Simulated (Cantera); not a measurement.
A Cantera script and what it prints.

```python
import numpy as np
import cantera as ct

gas_names = """
    O2 SO2
""".split()
cond_names = """
    Fe(c) FeO(s) FeS(L) Fe2O3(s) Fe3O4(s)
""".split()


# ... load() reads the species with a 1 bar reference pressure and builds the phases ...
species = {s.name: s for s in load("nasa_gas.yaml", gas_names) + load("nasa_condensed.yaml", cond_names)}
T = 1525
g = {n: (s.thermo.h(T) - T * s.thermo.s(T)) / (ct.gas_constant * T * np.log(10)) for n, s in species.items()}
valid = cond_names  # the entries whose range holds T


def stable(la, lb):
    # potentials (over RT ln 10) of the two non-metals from log10 p(O2) and log10 p(SO2) in bar
    mu = {}
    mu["O"] = (g["O2"] + la) / 2
    mu["S"] = (g["SO2"] + lb - 2 * mu["O"]) / 1
    cost = {}
    for n in valid:
        c = species[n].composition
        cost[n] = (g[n] - sum(c.get(e, 0) * m for e, m in mu.items())) / c["Fe"]
    return min(cost, key=cost.get)


results = []
for lb in [0, -1.1, -2.2, -3.3, -4.4, -5.5, -6.5, -7.6, -8.7, -9.8, -10.9, -12]:
    row = [stable(la, lb) for la in [-8, -7.6, -7.2, -6.8, -6.4, -6, -5.5, -5.1, -4.7, -4.3, -3.9, -3.5, -3.1, -2.7, -2.3, -1.9, -1.5, -1, -0.6, -0.2, 0.2, 0.6, 1]]
    results.append(row)
    print(f"{lb:6.1f}  " + " ".join(f"{valid.index(n):x}" for n in row))
print("key: " + ", ".join(f"{i:x} {n}" for i, n in enumerate(valid)))
```

Output:

```
   0.0  1 4 4 4 4 4 4 4 4 4 4 4 4 4 4 3 3 3 3 3 3 3 3
  -1.1  1 4 4 4 4 4 4 4 4 4 4 4 4 4 4 3 3 3 3 3 3 3 3
  -2.2  1 4 4 4 4 4 4 4 4 4 4 4 4 4 4 3 3 3 3 3 3 3 3
  -3.3  1 4 4 4 4 4 4 4 4 4 4 4 4 4 4 3 3 3 3 3 3 3 3
  -4.4  1 4 4 4 4 4 4 4 4 4 4 4 4 4 4 3 3 3 3 3 3 3 3
  -5.5  1 4 4 4 4 4 4 4 4 4 4 4 4 4 4 3 3 3 3 3 3 3 3
  -6.5  1 4 4 4 4 4 4 4 4 4 4 4 4 4 4 3 3 3 3 3 3 3 3
  -7.6  1 4 4 4 4 4 4 4 4 4 4 4 4 4 4 3 3 3 3 3 3 3 3
  -8.7  1 4 4 4 4 4 4 4 4 4 4 4 4 4 4 3 3 3 3 3 3 3 3
  -9.8  1 4 4 4 4 4 4 4 4 4 4 4 4 4 4 3 3 3 3 3 3 3 3
 -10.9  1 4 4 4 4 4 4 4 4 4 4 4 4 4 4 3 3 3 3 3 3 3 3
 -12.0  1 4 4 4 4 4 4 4 4 4 4 4 4 4 4 3 3 3 3 3 3 3 3
key: 0 Fe(c), 1 FeO(s), 2 FeS(L), 3 Fe2O3(s), 4 Fe3O4(s)
```

Cantera with NASA thermochemical tables; ideal gases at 1 bar, condensed phases pure. FeO, FeS: taken at fixed stoichiometry.
